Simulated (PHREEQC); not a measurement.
Part of a PHREEQC output (ion-association model, phreeqc.dat) (species under 1e-09 mol/kgw left out):

```
Initial solution 1.

-----------------------------Solution composition------------------------------

	Elements           Molality       Moles

	N(-3)             3.900e-02   3.900e-02
	S(-2)             3.900e-02   3.900e-02

----------------------------Description of solution----------------------------

                                       pH  =   8.207      Charge balance
                                       pe  =   4.000
    Specific Conductance (µS/cm,  20°C)  = 4061
                        Density (g/cm³)  =   0.99866
                               Volume (L)  =   1.00334
                        Activity of water  =   0.999
                 Ionic strength (mol/kgw)  =   3.706e-02
                       Mass of water (kg)  =   1.000e+00
                 Total alkalinity (eq/kg)  =   3.900e-02
                       Temperature (°C)  =  20.00
                  Electrical balance (eq)  =  -3.859e-11
 Percent error, 100*(Cat-|An|)/(Cat+|An|)  =  -0.00
                               Iterations  =   5
                                  Total H  = 1.112074e+02
                                  Total O  = 5.550622e+01

----------------------------Distribution of species----------------------------

                                               Log       Log       Log    mole V
   Species          Molality    Activity  Molality  Activity     Gamma  cm³/mol

   OH-             1.323e-06   1.101e-06    -5.878    -5.958    -0.080     -4.14
   H+              7.162e-09   6.208e-09    -8.145    -8.207    -0.062      0.00
   H2O             5.551e+01   9.987e-01     1.744    -0.001     0.000     18.05
N(-3)         3.900e-02
   NH4+            3.706e-02   3.054e-02    -1.431    -1.515    -0.084     17.92
   NH3             1.940e-03   1.957e-03    -2.712    -2.708     0.004     24.19
S(-2)         3.900e-02
   HS-             3.706e-02   3.084e-02    -1.431    -1.511    -0.080     20.49
   H2S             1.942e-03   1.959e-03    -2.712    -2.708     0.004     37.14
   S-2             8.375e-07   4.235e-07    -6.077    -6.373    -0.296     (0)

------------------------------Saturation indices-------------------------------

  Phase               SI** log IAP   log K(293 K,   1 atm)

  H2(g)           -24.45    -27.54   -3.09  H2
  H2O(g)           -1.63     -0.00    1.63  H2O
  H2S(g)           -1.71     -9.72   -8.00  H2S
  NH3(g)           -4.61     -2.71    1.90  NH3
  O2(g)           -36.08    -38.94   -2.85  O2
  Sulfur           16.71     21.71    5.00  S

**For a gas, SI = log10(fugacity). Fugacity = pressure * phi / 1 atm.
  For ideal gases, phi = 1.
```

Q: What share of the N does its main species hold, and what mean charge does dissolved N carry?

A: NH4+ holds 95 % of the N; over all its species the charge per N is 0.95.

No solid was allowed to form. Species that the database lacks are ignored. Rows of some solids may be left out of the saturation table. The pe isn't typed and stays at its default of 4, so the indices of metals, sulfur and redox gases mean little.
